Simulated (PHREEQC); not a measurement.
Predominance of Ca at 40 °C: total Ca 2e-06 mol/kgw, in an inert sodium salt; pH is set by adding NaOH or an inert acid, and the ionic strength runs from 0.0010 to 0.46 mol/kgw over the map. No CO2 enters from the air. The second axis is log10 of total P in mol/kgw; Ca is present as Ca, under 0.21 atm of O2. The run lets Portlandite, Hydroxyapatite precipitate or redissolve, and no other solid.  Each point names the form that holds most of the Ca.

The numbers come from PHREEQC with the ion-association model, wateq4f.dat.

```
log total P | pH from 2 to 12 in steps of 0.62
  -1.2 | 1  1  1  1  1  1  1  4  4  4  4  2  2  2  2  2  2
 -1.53 | 1  1  1  1  1  1  1  1  4  4  4  2  2  2  2  2  2
 -1.87 | 1  1  1  1  1  1  1  1  4  4  4  2  2  2  2  2  2
  -2.2 | 1  1  1  1  1  1  1  1  1  4  4  2  2  2  2  2  2
 -2.53 | 1  1  1  1  1  1  1  1  1  1  1  2  2  2  2  2  2
 -2.87 | 1  1  1  1  1  1  1  1  1  1  1  2  2  2  2  2  2
  -3.2 | 1  1  1  1  1  1  1  1  1  1  1  1  2  2  2  2  2
 -3.53 | 1  1  1  1  1  1  1  1  1  1  1  1  2  2  2  2  2
 -3.87 | 1  1  1  1  1  1  1  1  1  1  1  1  1  3  2  2  2
  -4.2 | 1  1  1  1  1  1  1  1  1  1  1  1  1  3  3  3  3
 -4.53 | 1  1  1  1  1  1  1  1  1  1  1  1  1  3  3  3  3
 -4.87 | 1  1  1  1  1  1  1  1  1  1  1  1  1  1  3  3  3
  -5.2 | 1  1  1  1  1  1  1  1  1  1  1  1  1  1  3  3  3
```

Key: 1 = Ca+2, 2 = CaPO4-, 3 = Hydroxyapatite (solid), 4 = CaHPO4 (aq).

Phases and species missing from the database can't appear, and slow reactions may keep a real system off this map. H3PO4, which wateq4f.dat lacks, is added to it with the constant of phreeqc.dat. Away from 25 °C the constants follow the database's enthalpies or fits; those with neither stay at their 25 °C values.
